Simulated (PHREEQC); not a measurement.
PHREEQC input (ion-association model, phreeqc.dat):

```
SOLUTION 1
  temp 20
  units mmol/kgw
  pH 7 charge
  Cl 4.6
  K 4.6
  S(6) 1
  Cu(2) 1
  N(5) 6.3
  Fe(3) 2.1
END
```

Output (species under 1e-10 mol/kgw left out):

```
Initial solution 1.

-----------------------------Solution composition------------------------------

	Elements           Molality       Moles

	Cl                4.600e-03   4.600e-03
	Cu(2)             1.000e-03   1.000e-03
	Fe(3)             2.100e-03   2.100e-03
	K                 4.600e-03   4.600e-03
	N(5)              6.300e-03   6.300e-03
	S(6)              1.000e-03   1.000e-03

----------------------------Description of solution----------------------------

                                       pH  =   2.914      Charge balance
                                       pe  =   4.000
    Specific Conductance (µS/cm,  20°C)  = 1450
                        Density (g/cm³)  =   0.99895
                               Volume (L)  =   1.00209
                        Activity of water  =   1.000
                 Ionic strength (mol/kgw)  =   1.590e-02
                       Mass of water (kg)  =   1.000e+00
                 Total alkalinity (eq/kg)  =  -4.200e-03
                       Temperature (°C)  =  20.00
                  Electrical balance (eq)  =  -9.495e-15
 Percent error, 100*(Cat-|An|)/(Cat+|An|)  =  -0.00
                               Iterations  =  10
                                  Total H  = 1.110152e+02
                                  Total O  = 5.553051e+01

----------------------------Distribution of species----------------------------

                                               Log       Log       Log    mole V
   Species          Molality    Activity  Molality  Activity     Gamma  cm³/mol

   H+              1.358e-03   1.220e-03    -2.867    -2.914    -0.046      0.00
   H2O             5.551e+01   9.997e-01     1.744    -0.000     0.000     18.05
Cl            4.600e-03
   Cl-             4.569e-03   4.024e-03    -2.340    -2.395    -0.055     17.99
   FeCl+2          2.415e-05   1.484e-05    -4.617    -4.829    -0.211     (0)
   CuCl+           5.747e-06   5.066e-06    -5.241    -5.295    -0.055      2.11
   FeCl2+          3.540e-07   3.134e-07    -6.451    -6.504    -0.053     (0)
   CuCl2           1.032e-08   1.036e-08    -7.986    -7.985     0.002     24.79
   FeCl3           1.257e-10   1.261e-10    -9.901    -9.899     0.002     (0)
Cu(2)         1.000e-03
   Cu+2            9.607e-04   6.000e-04    -3.017    -3.222    -0.204    -26.31
   CuSO4           3.355e-05   3.368e-05    -4.474    -4.473     0.002     12.42
   CuCl+           5.747e-06   5.066e-06    -5.241    -5.295    -0.055      2.11
   CuCl2           1.032e-08   1.036e-08    -7.986    -7.985     0.002     24.79
   CuOH+           5.576e-09   4.916e-09    -8.254    -8.308    -0.055     (0)
Fe(3)         2.100e-03
   FeOH+2          9.155e-04   5.626e-04    -3.038    -3.250    -0.211     (0)
   FeSO4+          4.520e-04   4.002e-04    -3.345    -3.398    -0.053     (0)
   Fe+3            3.760e-04   1.435e-04    -3.425    -3.843    -0.418     (0)
   Fe(OH)2+        1.419e-04   1.259e-04    -3.848    -3.900    -0.052     (0)
   Fe2(OH)2+4      7.750e-05   1.051e-05    -4.111    -4.978    -0.868     (0)
   FeCl+2          2.415e-05   1.484e-05    -4.617    -4.829    -0.211     (0)
   Fe3(OH)4+5      1.002e-05   4.420e-07    -4.999    -6.355    -1.356     (0)
   Fe(SO4)2-       2.769e-06   2.444e-06    -5.558    -5.612    -0.054     (0)
   FeHSO4+2        2.167e-06   1.315e-06    -5.664    -5.881    -0.217     (0)
   FeCl2+          3.540e-07   3.134e-07    -6.451    -6.504    -0.053     (0)
   Fe(OH)3         1.061e-08   1.064e-08    -7.974    -7.973     0.002     (0)
   FeCl3           1.257e-10   1.261e-10    -9.901    -9.899     0.002     (0)
K             4.600e-03
   K+              4.592e-03   4.041e-03    -2.338    -2.394    -0.055      8.91
   KSO4-           8.342e-06   7.398e-06    -5.079    -5.131    -0.052     34.05
N(5)          6.300e-03
   NO3-            6.300e-03   5.528e-03    -2.201    -2.257    -0.057     29.06
S(6)          1.000e-03
   SO4-2           4.640e-04   2.847e-04    -3.334    -3.546    -0.212     14.14
   FeSO4+          4.520e-04   4.002e-04    -3.345    -3.398    -0.053     (0)
   HSO4-           3.439e-05   3.035e-05    -4.464    -4.518    -0.054     39.99
   CuSO4           3.355e-05   3.368e-05    -4.474    -4.473     0.002     12.42
   KSO4-           8.342e-06   7.398e-06    -5.079    -5.131    -0.052     34.05
   Fe(SO4)2-       2.769e-06   2.444e-06    -5.558    -5.612    -0.054     (0)
   FeHSO4+2        2.167e-06   1.315e-06    -5.664    -5.881    -0.217     (0)

------------------------------Saturation indices-------------------------------

  Phase               SI** log IAP   log K(293 K,   1 atm)

  Fe(OH)3(a)        0.01      4.90    4.89  Fe(OH)3
  Goethite          5.72      4.90   -0.82  FeOOH
  H2(g)           -13.87    -16.96   -3.09  H2
  H2O(g)           -1.63     -0.00    1.63  H2O
  Hematite         13.42      9.79   -3.62  Fe2O3
  Jarosite-K        5.29     -3.53   -8.82  KFe3(SO4)2(OH)6
  O2(g)           -57.26    -60.11   -2.85  O2
  Sylvite          -5.66     -4.79    0.87  KCl

**For a gas, SI = log10(fugacity). Fugacity = pressure * phi / 1 atm.
  For ideal gases, phi = 1.
```

No solid was allowed to form. Saturation is exceeded, for instance for Jarosite-K, Hematite (slow to form); the values hold only as long as no solid forms. Species that the database lacks are ignored. Rows of some solids may be left out of the saturation table. The pe isn't typed and stays at its default of 4, so the indices of metals, sulfur and redox gases mean little. The printed conductance leaves out ions that have no diffusion coefficient in the database.
